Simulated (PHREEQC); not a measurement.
0.11 g of hydrous ferric oxide (600 m²/g; 0.2 weak and 0.005 strong sites per Fe, Dzombak-Morel constants, diffuse double layer) in 1 kg of water with 0.05 mol/kgw of an inert sodium salt and 0.0005 mmol/kgw PbCl2 and 0.024 mmol/kgw NaH2PO4, at 25 °C; the pH is set by adding NaOH or the inert anion's acid. Oxygen alone is held at its pressure in air (log pO2 = -0.68). The system is closed to CO2. No solid was allowed to form.

Base run: PHREEQC, ion-association model, wateq4f.dat. Each further column changes one thing. The table gives P sorbed (%).

```json
[
 {"pH": "3", "base": "100.0", "no electrostatic term (-no_edl)": "(withheld)", "background salt from 0.05 to 0.005 mol/kgw": "100.0", "oxide from 0.11 to 0.55 g/kgw": "100.0", "0.00092 mol/kgw CaCl2 added": "100.0"},
 {"pH": "4", "base": "100.0", "no electrostatic term (-no_edl)": "84.0", "background salt from 0.05 to 0.005 mol/kgw": "100.0", "oxide from 0.11 to 0.55 g/kgw": "100.0", "0.00092 mol/kgw CaCl2 added": "100.0"},
 {"pH": "4.5", "base": "100.0", "no electrostatic term (-no_edl)": "84.5", "background salt from 0.05 to 0.005 mol/kgw": "100.0", "oxide from 0.11 to 0.55 g/kgw": "100.0", "0.00092 mol/kgw CaCl2 added": "100.0"},
 {"pH": "5.5", "base": "100.0", "no electrostatic term (-no_edl)": "87.5", "background salt from 0.05 to 0.005 mol/kgw": "100.0", "oxide from 0.11 to 0.55 g/kgw": "100.0", "0.00092 mol/kgw CaCl2 added": "100.0"},
 {"pH": "6.5", "base": "99.9", "no electrostatic term (-no_edl)": "94.5", "background salt from 0.05 to 0.005 mol/kgw": "100.0", "oxide from 0.11 to 0.55 g/kgw": "100.0", "0.00092 mol/kgw CaCl2 added": "99.9"},
 {"pH": "7.5", "base": "98.8", "no electrostatic term (-no_edl)": "96.6", "background salt from 0.05 to 0.005 mol/kgw": "99.3", "oxide from 0.11 to 0.55 g/kgw": "99.9", "0.00092 mol/kgw CaCl2 added": "(withheld)"},
 {"pH": "8", "base": "93.1", "no electrostatic term (-no_edl)": "96.1", "background salt from 0.05 to 0.005 mol/kgw": "95.2", "oxide from 0.11 to 0.55 g/kgw": "99.4", "0.00092 mol/kgw CaCl2 added": "(withheld)"},
 {"pH": "9", "base": "34.4", "no electrostatic term (-no_edl)": "(withheld)", "background salt from 0.05 to 0.005 mol/kgw": "(withheld)", "oxide from 0.11 to 0.55 g/kgw": "76.2", "0.00092 mol/kgw CaCl2 added": "72.8"}
]
```

Task: What belongs in the gaps?

Result: 
- 3, no electrostatic term (-no_edl): 82.5
- 7.5, 0.00092 mol/kgw CaCl2 added: 99.0
- 8, 0.00092 mol/kgw CaCl2 added: 94.9
- 9, no electrostatic term (-no_edl): 91.8
- 9, background salt from 0.05 to 0.005 mol/kgw: 36.6

H3PO4, which wateq4f.dat lacks, is added to it with the constant of phreeqc.dat. The database has no phosphate complexes of Pb. The oxide is taken as insoluble; below pH 4 it would dissolve. In at least one series the solution becomes supersaturated in solids that the run did not let form, among them Hydroxyapatite.
